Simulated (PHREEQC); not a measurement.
Part of a PHREEQC output (ion-association model, wateq4f.dat) (species under 1e-09 mol/kgw left out):

```
Initial solution 1.

-----------------------------Solution composition------------------------------

	Elements           Molality       Moles

	C(4)              6.700e-02   6.700e-02
	K                 1.414e-01   1.414e-01
	Na                8.800e-05   8.800e-05
	Si                4.400e-05   4.400e-05

----------------------------Description of solution----------------------------

                                       pH  =  11.774      Charge balance
                                       pe  =   4.000
                        Activity of water  =   0.996
                 Ionic strength (mol/kgw)  =   2.075e-01
                       Mass of water (kg)  =   1.000e+00
                 Total alkalinity (eq/kg)  =   1.415e-01
                       Total CO2 (mol/kg)  =   6.700e-02
                       Temperature (°C)  =  25.00
                  Electrical balance (eq)  =  -1.543e-14
 Percent error, 100*(Cat-|An|)/(Cat+|An|)  =  -0.00
                               Iterations  =  10
                                  Total H  = 1.110220e+02
                                  Total O  = 5.571581e+01

----------------------------Distribution of species----------------------------

                                               Log       Log       Log    mole V
   Species          Molality    Activity  Molality  Activity     Gamma  cm³/mol

   OH-             8.416e-03   5.924e-03    -2.075    -2.227    -0.152     (0)
   H2O             5.551e+01   9.963e-01     1.744    -0.002     0.000     18.07
C(4)          6.700e-02
   CO3-2           6.600e-02   2.021e-02    -1.180    -1.694    -0.514     (0)
   HCO3-           9.753e-04   7.255e-04    -3.011    -3.139    -0.128     (0)
   NaCO3-          2.401e-05   1.786e-05    -4.620    -4.748    -0.128     (0)
   NaHCO3          1.846e-08   1.936e-08    -7.734    -7.713     0.021     (0)
   CO2             2.628e-09   2.757e-09    -8.580    -8.560     0.021     (0)
K             1.414e-01
   K+              1.414e-01   1.003e-01    -0.850    -0.999    -0.149     (0)
Na            8.800e-05
   Na+             6.398e-05   4.745e-05    -4.194    -4.324    -0.130     (0)
   NaCO3-          2.401e-05   1.786e-05    -4.620    -4.748    -0.128     (0)
   NaHCO3          1.846e-08   1.936e-08    -7.734    -7.713     0.021     (0)
Si            4.400e-05
   H3SiO4-         3.992e-05   2.857e-05    -4.399    -4.544    -0.145     (0)
   H2SiO4-2        3.769e-06   1.154e-06    -5.424    -5.938    -0.514     (0)
   H4SiO4          3.110e-07   3.262e-07    -6.507    -6.487     0.021     (0)

------------------------------Saturation indices-------------------------------

  Phase               SI** log IAP   log K(298 K,   1 atm)

  Chalcedony       -2.93     -6.48   -3.55  SiO2
  CO2(g)           -7.09     -8.56   -1.47  CO2
  Cristobalite     -2.90     -6.48   -3.59  SiO2
  H2(g)           -31.55    -34.70   -3.15  H2
  H2O(g)           -1.51     -0.00    1.51  H2O
  Nahcolite        -6.92     -7.46   -0.55  NaHCO3
  Natron           -9.05    -10.36   -1.31  Na2CO3:10H2O
  O2(g)           -20.10    -22.99   -2.89  O2
  Quartz           -2.50     -6.48   -3.98  SiO2
  Silicagel        -3.47     -6.48   -3.02  SiO2
  SiO2(a)          -3.77     -6.48   -2.71  SiO2
  Thermonatrite   -10.47    -10.34    0.12  Na2CO3:H2O
  Trona           -17.01    -17.81   -0.80  NaHCO3:Na2CO3:2H2O

**For a gas, SI = log10(fugacity). Fugacity = pressure * phi / 1 atm.
  For ideal gases, phi = 1.
```

Question: What share of the Na does its main species hold, and what mean charge does dissolved Na carry?

Answer: Na+ holds 73 % of the Na; over all its species the charge per Na is 0.45.

This is a speciation only: nothing precipitates in the calculation. Species that the database lacks are ignored. Rows of some solids may be left out of the saturation table. The pe isn't typed and stays at its default of 4, so the indices of metals, sulfur and redox gases mean little.
